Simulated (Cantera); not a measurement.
## Gas-phase reforming

An isothermal, constant-pressure homogeneous reactor starts with CH4 : CO2 = 1 : 0.69 (molar parts), at 2100 K and 120000 Pa.

Cantera simulation using GRI-Mech 3.0 (53 species, 325 reactions); the numbers are that mechanism's predictions, not measurements.

| t (s) | x CH4 | x CO2 | x CH2O | x H2O2 | x CH2 | x CH3 |
|---|---|---|---|---|---|---|
| 2.00e-6 | 0.582 | 0.407 | 8.35e-6 | <1e-12 | 4.18e-6 | 0.00680 |
| 1.23e-5 | 0.478 | 0.386 | 0.000326 | 1.69e-12 | 4.10e-5 | 0.0238 |
| 7.52e-5 | 0.150 | 0.249 | 9.41e-5 | 1.70e-11 | 2.50e-5 | 0.00956 |
| 0.000461 | 0.0241 | 0.0645 | 1.72e-5 | 1.14e-10 | 1.53e-5 | 0.00211 |
| 0.00283 | 0.0108 | 0.0171 | 3.68e-6 | 4.46e-11 | 7.56e-6 | 0.000942 |
| 0.0173 | 0.00443 | 0.00341 | 3.06e-7 | 1.43e-12 | 2.08e-6 | 0.000343 |
| 0.106 | 0.000944 | 1.59e-5 | 1.08e-7 | <1e-12 | 3.80e-7 | 7.12e-5 |
| 0.652 | 0.000883 | 4.22e-7 | 1.08e-7 | <1e-12 | 3.55e-7 | 6.66e-5 |
| 4.00 | 0.000883 | 4.22e-7 | 1.08e-7 | <1e-12 | 3.55e-7 | 6.66e-5 |
x: mole fraction; the columns are a selection and need not sum to one.

Equilibrium at this temperature and pressure: CH4 0.000883, CO2 4.23e-7, CH2O 1.08e-7, H2O2 <1e-12, CH2 3.55e-7, CH3 6.66e-5 (gas phase only).
